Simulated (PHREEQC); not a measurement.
Predominance of Fe at 10 °C: total Fe 9e-06 mol/kgw, C(4) 0.0022, in an inert sodium salt; pH is set by adding NaOH or an inert acid, and the ionic strength runs from 0.017 to 0.52 mol/kgw over the map. No CO2 enters from the air. The second axis is log10 of total P in mol/kgw; Fe is present as Fe(3), under 0.21 atm of O2. The run lets Hematite, Strengite precipitate or redissolve, and no other solid.  Each point names the form that holds most of the Fe.

Model: ion-association model, wateq4f.dat, run in PHREEQC.

```
log total P | pH from 1 to 13 in steps of 0.75
  -1.2 | B B D D A A A A A A A A A A A A A
  -1.7 | B B D D A A A A A A A A A A A A A
  -2.2 | B B D A A A A A A A A A A A A A A
  -2.7 | B B A A A A A A A A A A A A A A A
  -3.2 | B B A A A A A A A A A A A A A A A
  -3.7 | B B A A A A A A A A A A A A A A A
  -4.2 | C A A A A A A A A A A A A A A A A
  -4.7 | C A A A A A A A A A A A A A A A A
  -5.2 | C A A A A A A A A A A A A A A A A
  -5.7 | C A A A A A A A A A A A A A A A A
  -6.2 | C A A A A A A A A A A A A A A A A
  -6.7 | C A A A A A A A A A A A A A A A A
  -7.2 | C A A A A A A A A A A A A A A A A
```

Key: A = Hematite (solid), B = FeH2PO4+2, C = Fe+3, D = Strengite (solid).

Phases and species missing from the database can't appear, and slow reactions may keep a real system off this map. H3PO4, which wateq4f.dat lacks, is added to it with the constant of phreeqc.dat. At this temperature some constants are extrapolated from 25 °C, and those without enthalpy data are left unchanged.
